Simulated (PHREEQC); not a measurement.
TMAH is added in steps, without added water, to 1 kg of water holding 0.21 mol/kgw HF, 0.065 mol/kgw NH4HF2, 0.0001 mol/kgw (NH4)2SiF6 and 0.19 mol/kgw H2SO4, at 25 °C. O2 is buffered at 0.21 atm. CO2 from the air is kept out. No solid was allowed to form.

Base run: PHREEQC, ion-association model, phreeqc.dat. Each further column changes one thing. The table gives pH.

```
TMAH added (mol)   base  temperature from 25 to 5 °C  HF from 0.21 to 0.42 mol/kgw  solids may form
----------------  -----  ---------------------------  ----------------------------  ---------------
0                  0.88                         0.84                          0.86             0.88
0.075              1.06                         1.01                          1.03             1.06
0.15               1.28                         1.21                          1.23             1.28
0.2625             1.71                         1.61                          1.59             1.71
0.3375             2.07                         1.96                          1.86             2.07
0.4125             2.49                         2.37                          2.14             2.49
0.4875             2.95                         2.81                          2.45             2.95
0.6                3.83                         3.66                          2.95             3.83
0.675              9.33                         9.99                          3.31             9.33
0.75              12.24                        12.98                          3.72            12.24
```

The ionic strength passes 0.7 mol/kgw, the rough limit of the ion-association models, in part of: base; temperature from 25 to 5 °C; HF from 0.21 to 0.42 mol/kgw; solids may form. (CH3)4N+ isn't in the database: it is added as a free cation with an ion size of 4 Å. SiF6-2 is the database's only silicon fluoride. Constants without temperature data keep their 25 °C values here. Solids allowed in the column 'solids may form': SiO2(a).
